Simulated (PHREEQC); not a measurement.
Consider water at 25 °C with 0.035 mol/kgw SrCl2, 0.0084 mol/kgw Na2SO4 and 0.14 mol/kgw NaCl. Closed to the air; pH follows from the charge balance.

All values are PHREEQC results (ion-association model, wateq4f.dat), not measurements.

**Question.** Give the saturation index SI = log(IAP/K) of Celestite (SrSO4), Halite (NaCl), Mirabilite (Na2SO4:10H2O), before anything precipitates. Which could form?

**Answer.** Celestite +1.75; Halite -3.36; Mirabilite -3.68. Supersaturated: Celestite.

A positive SI says that a solid can form, not how fast.
